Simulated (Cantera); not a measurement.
# Reactions in the system Cl-O-Ti

Cantera with NASA thermochemical tables; ideal gases at 1 bar, condensed phases pure. Values are per mole of reaction as written; species without (g) are pure solids or liquids, kept so even where they would boil at 1 bar.

2 TiCl3 + 2 Ti2O3 → 3 TiO2 + 3 TiCl2

| T (K) | ΔH° (kJ) | ΔS° (J/K) | ΔG° (kJ) | log10 K |
|---|---|---|---|---|
| 300 | 104.4 | -21.8 | 110.9 | -19.31 |
| 723 | 90.0 | -50.4 | 126.5 | -9.14 |
| 773 | 88.5 | -52.4 | 129.0 | -8.72 |
| 823 | 87.0 | -54.3 | 131.7 | -8.36 |
| 873 | 85.6 | -55.9 | 134.4 | -8.04 |
| 923 | 84.3 | -57.4 | 137.3 | -7.77 |
| 973 | 83.1 | -58.7 | 140.2 | -7.53 |

7 O2(g) + 8 TiCl3(g) → 12 Cl2(g) + 2 Ti4O7

```csv
T (K),ΔH° (kJ),ΔS° (J/K),ΔG° (kJ),log10 K
300,-2494.5,-896.3,-2225.6,387.51
723,-2462.1,-832.6,-1860.1,134.39
773,-2457.1,-825.9,-1818.7,122.89
823,-2452.0,-819.5,-1777.5,112.82
873,-2446.7,-813.2,-1736.7,103.91
923,-2441.3,-807.2,-1696.2,95.99
973,-2435.8,-801.4,-1656.0,88.90
```
